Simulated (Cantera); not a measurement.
Standard-state values (1 bar) from the NASA 1993 polynomials, evaluated with Cantera. Values are per mole of reaction as written; species without (g) are pure solids or liquids, kept so even where they would boil at 1 bar.

SrCl2 + 2 F(g) = Cl2(g) + SrF2, with ΔH° = -547.3 kJ and ΔS° = -127.0 J/K at 300 K.

### Question
How far is the shortcut ΔG° ≈ ΔH°(300 K) − T·ΔS°(300 K) from the full temperature-dependent value at 473, 673, 873, 1073, 1273, 1473, 1673, 1873, 2073 K?

### Answer
```json
[
 {"T (K)": "473", "shortcut (kJ)": "-487.3", "full (kJ)": "-486.6", "difference (kJ)": "-0.7", "difference in log10 K": "0.07", "condensed phases": "SrCl2(s), SrF2(s)"},
 {"T (K)": "673", "shortcut (kJ)": "-461.9", "full (kJ)": "-459.4", "difference (kJ)": "-2.5", "difference in log10 K": "0.19", "condensed phases": "SrCl2(s), SrF2(s)"},
 {"T (K)": "873", "shortcut (kJ)": "-436.5", "full (kJ)": "-431.4", "difference (kJ)": "-5.1", "difference in log10 K": "0.30", "condensed phases": "SrCl2(s), SrF2(s)"},
 {"T (K)": "1073", "shortcut (kJ)": "-411.1", "full (kJ)": "-402.0", "difference (kJ)": "-9.1", "difference in log10 K": "0.44", "condensed phases": "SrCl2(s), SrF2(s)"},
 {"T (K)": "1273", "shortcut (kJ)": "-385.7", "full (kJ)": "-368.9", "difference (kJ)": "-16.8", "difference in log10 K": "0.69", "condensed phases": "SrCl2(l), SrF2(s)"},
 {"T (K)": "1473", "shortcut (kJ)": "-360.3", "full (kJ)": "-334.7", "difference (kJ)": "-25.6", "difference in log10 K": "0.91", "condensed phases": "SrCl2(l), SrF2(s)"},
 {"T (K)": "1673", "shortcut (kJ)": "-334.9", "full (kJ)": "-301.4", "difference (kJ)": "-33.5", "difference in log10 K": "1.05", "condensed phases": "SrCl2(l), SrF2(s)"},
 {"T (K)": "1873", "shortcut (kJ)": "-309.5", "full (kJ)": "-270.5", "difference (kJ)": "-39.0", "difference in log10 K": "1.09", "condensed phases": "SrCl2(l), SrF2(l)"},
 {"T (K)": "2073", "shortcut (kJ)": "-284.1", "full (kJ)": "-240.7", "difference (kJ)": "-43.4", "difference in log10 K": "1.09", "condensed phases": "SrCl2(l), SrF2(l)"}
]
```
The shortcut ignores heat capacities and the phase changes listed.
